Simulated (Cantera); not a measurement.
A freely propagating, adiabatic, planar premixed flame of C₂H₄ : O₂ : N₂ = 1 : 3.16 : 11.9 (molar parts), unburnt at 550 K and 8.40 bar; mixture-averaged transport, grid criteria slope 0.08 and curve 0.16, no radiation.

Detailed kinetics in Cantera: GRI-Mech 3.0 (53 species, 325 reactions). GRI-Mech 3.0 was tuned for natural gas; its chemistry of ethylene as a main component is partial and can be far from experiment. Burning velocities carry a grid error of a few per cent, more on coarse grids.

x: mole fraction of selected species; z is measured from the peak of heat release.

```
z (mm)    T (K)  u (m/s)   x C₂H₄    x O₂     x CH₄    x NO₂     x NO      x CO
--------  -----  -------  -------  ------  --------  -------  -------  --------
-0.112      550     1.37   0.0622   0.197   2.32e-7    <1e-8    <1e-8   4.41e-6
-0.0746     551     1.37   0.0622   0.196   1.89e-6    <1e-8    <1e-8   3.92e-5
-0.0559     554     1.38   0.0621   0.196   6.42e-6    <1e-8    <1e-8  0.000142
-0.0373     577     1.44   0.0615   0.194   4.43e-5  4.41e-8  1.76e-8   0.00114
-0.0186     836     2.11   0.0525   0.172  0.000441  4.08e-7  4.99e-7    0.0137
-0.00932   1263     3.24   0.0324   0.133   0.00110  2.75e-7  2.49e-6    0.0378
0          1710     4.45  0.00914  0.0875   0.00110  5.91e-8  6.79e-6    0.0650
0.00932    1965     5.12      ___     ___       ___      ___      ___       ___
0.0186     2074     5.39  3.33e-5  0.0438   4.21e-5  3.28e-8  2.27e-5    0.0639
0.0373     2188     5.63  3.39e-8  0.0331   3.41e-7  4.74e-8  3.61e-5    0.0470
0.0746     2310     5.89    <1e-8  0.0262     <1e-8  6.64e-8  5.69e-5    0.0336
0.149      2414     6.11    <1e-8  0.0214     <1e-8  9.41e-8  9.08e-5    0.0250
0.298      2485     6.26    <1e-8     ___     <1e-8      ___      ___       ___
```

### Question
Some entries are withheld; supply them.

### Answer

- 0.00932, x C₂H₄: 0.000866
- 0.00932, x O₂: 0.0579
- 0.00932, x CH₄: 0.000333
- 0.00932, x NO₂: 2.52e-8
- 0.00932, x NO: 1.42e-5
- 0.00932, x CO: 0.0724
- 0.298, x O₂: 0.0180
- 0.298, x NO₂: 1.24e-7
- 0.298, x NO: 0.000145
- 0.298, x CO: 0.0188
